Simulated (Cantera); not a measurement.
Input (Python, Cantera) and output of one run.

```python
import numpy as np
import cantera as ct

gas_names = """
    H2O2 H2
""".split()
cond_names = """
    Li(cr) Li(L) Li2O(s) Li2O(L)
""".split()


# ... load() reads the species with a 1 bar reference pressure and builds the phases ...
species = {s.name: s for s in load("nasa_gas.yaml", gas_names) + load("nasa_condensed.yaml", cond_names)}
# Each term lists the table entries of one substance; the one whose range holds T is used.
reactions = {
    'H2O2(g) + 4 Li = H2(g) + 2 Li2O':
        [(-1, ['H2O2']), (-4, ['Li(cr)', 'Li(L)']), (1, ['H2']), (2, ['Li2O(s)', 'Li2O(L)'])],
}


def pick(names, T):
    return next(species[n] for n in names if species[n].thermo.min_temp <= T <= species[n].thermo.max_temp)


results = []
for label, terms in reactions.items():
    print(label)
    print("     T/K   dH/kJ  dS/(J/K)   dG/kJ   log10 K")
    for T in [300, 698, 748, 798, 848, 898, 948, 998, 1048, 1098]:
        used = [(nu, pick(names, T)) for nu, names in terms]
        dH = sum(nu * s.thermo.h(T) for nu, s in used) / 1e6
        dS = sum(nu * s.thermo.s(T) for nu, s in used) / 1e3
        dG = dH - T * dS / 1e3
        logK = -dG * 1e6 / (ct.gas_constant * T * np.log(10))
        results.append((label, T, dH, dS, dG, logK, [s.name for _, s in used]))
        print(f"{T:8g} {dH:8.1f} {dS:8.1f} {dG:8.1f} {logK:8.2f}")
```

Output:

```
H2O2(g) + 4 Li = H2(g) + 2 Li2O
     T/K   dH/kJ  dS/(J/K)   dG/kJ   log10 K
     300  -1061.1   -144.5  -1017.8   177.20
     698  -1072.4   -170.2   -953.7    71.37
     748  -1071.8   -169.3   -945.2    66.00
     798  -1071.1   -168.4   -936.7    61.31
     848  -1070.2   -167.3   -928.3    57.18
     898  -1069.3   -166.2   -920.0    53.51
     948  -1068.2   -165.0   -911.7    50.23
     998  -1067.0   -163.8   -903.5    47.29
    1048  -1065.0   -162.7   -894.5    44.58
    1098  -1063.6   -161.4   -886.4    42.17
```

Source: NASA polynomial tables (part measured, part estimated), evaluated in Cantera. Condensed species are held in their standard states even where they would react or evaporate.
